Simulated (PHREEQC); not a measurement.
Phosphoric acid bath: an equilibrium model

Solution (25 °C): 0.003 mol/kgw H3PO4. Closed to the air; pH follows from the charge balance.

All values are PHREEQC results (ion-association model, wateq4f.dat), not measurements.

Each row changes one thing in this solution. Precipitation was switched off in this run.

```
case                                  pH  ionic strength (mol/kgw)  H2PO4- (mol/kgw)  H3PO4 (mol/kgw)  HPO4-2 (mol/kgw)
----------------------------------  ----  ------------------------  ----------------  ---------------  ----------------
as made                             2.66                   0.00230           0.00230         0.000702           7.63e-8
0.00015 mol/kgw ZnBr2 added         2.66                   0.00275           0.00230         0.000698           7.77e-8
H3PO4 from 0.003 to 0.03 mol/kgw    1.96                    0.0122            0.0122           0.0178           9.53e-8
0.0029 mol/kgw (CH3)4NF added       3.03                   0.00390           0.00265         0.000344           2.14e-7
H3PO4 from 0.003 to 0.0045 mol/kgw  2.52                   0.00318           0.00318          0.00132           7.88e-8
```

H3PO4, which wateq4f.dat lacks, is added to it with the constant of phreeqc.dat. The database has no phosphate complexes of Zn.
